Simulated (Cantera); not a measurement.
An adiabatic, constant-volume homogeneous reactor starts with C2H4 : O2 : N2 = 1 : 3.8 : 14.3 (molar parts), equivalence ratio 0.79, at 1725 K and 608 Torr. Integrator tolerance rtol = 1e-08.

Detailed kinetics in Cantera: GRI-Mech 3.0 (53 species, 325 reactions). GRI-Mech 3.0 was tuned for natural gas; its chemistry of ethylene as a main component is partial and can be far from experiment.

**Question.** What does this change do: initial temperature 1725 to 1450 K?

**Answer.** 
```tsv
quantity	before	after
time of steepest temperature rise	19.5 µs	52.2 µs
temperature at 1.00 s	2936 K	2865 K
equilibrium temperature	2936 K	2865 K
x(C2H4) at 1.00 s	<1e-12 (gas-phase equilibrium <1e-12)	<1e-12 (gas-phase equilibrium <1e-12)
x(O2) at 1.00 s	0.0477 (gas-phase equilibrium 0.0477)	0.0466 (gas-phase equilibrium 0.0466)
x(H2O) at 1.00 s	0.0717 (gas-phase equilibrium 0.0717)	0.0785 (gas-phase equilibrium 0.0785)
x(NO) at 1.00 s	0.0199 (gas-phase equilibrium 0.0199)	0.0180 (gas-phase equilibrium 0.0180)
x(CH4) at 1.00 s	<1e-12 (gas-phase equilibrium <1e-12)	<1e-12 (gas-phase equilibrium <1e-12)
x(OH) at 1.00 s	0.0246 (gas-phase equilibrium 0.0246)	0.0210 (gas-phase equilibrium 0.0210)
```

**Question.** What does this change do: O2 3.8 to 2.3 parts?

**Answer.** 
| quantity | before | after |
|---|---|---|
| time of steepest temperature rise | 19.5 µs | 23.4 µs |
| temperature at 1.00 s | 2936 K | 2907 K |
| equilibrium temperature | 2936 K | 2907 K |
| x(C2H4) at 1.00 s | <1e-12 (gas-phase equilibrium <1e-12) | <1e-12 (gas-phase equilibrium <1e-12) |
| x(O2) at 1.00 s | 0.0477 (gas-phase equilibrium 0.0477) | 0.00628 (gas-phase equilibrium 0.00628) |
| x(H2O) at 1.00 s | 0.0717 (gas-phase equilibrium 0.0717) | 0.0685 (gas-phase equilibrium 0.0685) |
| x(NO) at 1.00 s | 0.0199 (gas-phase equilibrium 0.0199) | 0.00722 (gas-phase equilibrium 0.00722) |
| x(CH4) at 1.00 s | <1e-12 (gas-phase equilibrium <1e-12) | <1e-12 (gas-phase equilibrium <1e-12) |
| x(OH) at 1.00 s | 0.0246 (gas-phase equilibrium 0.0246) | 0.0135 (gas-phase equilibrium 0.0135) |
